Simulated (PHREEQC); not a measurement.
0.036 g of hydrous ferric oxide (600 m²/g; 0.2 weak and 0.005 strong sites per Fe, Dzombak-Morel constants, diffuse double layer) in 1 kg of water with 0.1 mol/kgw of an inert sodium salt and 0.00017 mol BaCl2 and 3.5e-06 mol NaF, at 25 °C; the pH is set by adding NaOH or the inert anion's acid. Oxygen alone is held at its pressure in air (log pO2 = -0.68). The system is closed to CO2. No solid was allowed to form.

Base run: PHREEQC, ion-association model, wateq4f.dat. Each further column changes one thing. The table gives Ba sorbed (%).

```csv
pH,base,no electrostatic term (-no_edl),background salt from 0.1 to 0.01 mol/kgw,oxide from 0.036 to 0.18 g/kgw,0.00034 mol/kgw MgCl2 added
4,0.0,0.0,0.0,0.0,0.0
4.67,0.0,0.1,0.0,0.0,0.0
5.33,0.0,0.2,0.0,0.0,0.0
6,0.0,0.6,0.0,0.0,0.0
6.67,0.1,0.9,0.1,0.4,0.1
7.33,0.5,1.1,0.5,___,0.5
8,1.0,1.1,1.1,5.2,0.9
8.67,1.3,1.1,___,6.6,0.9
9.33,3.0,1.1,___,14.2,0.7
10,9.7,0.8,13.5,___,0.4
10.67,16.1,0.5,19.7,67.6,0.1
11.33,18.5,0.2,___,79.9,0.1
12,18.9,0.2,21.7,82.8,0.1
```

Q: Complete the blanks.

A: 
- 7.33, oxide from 0.036 to 0.18 g/kgw: 2.4
- 8.67, background salt from 0.1 to 0.01 mol/kgw: 1.5
- 9.33, background salt from 0.1 to 0.01 mol/kgw: 4.8
- 10, oxide from 0.036 to 0.18 g/kgw: 41.1
- 11.33, background salt from 0.1 to 0.01 mol/kgw: 21.6

 In at least one series the solution becomes supersaturated in solids that the run did not let form, among them Brucite.
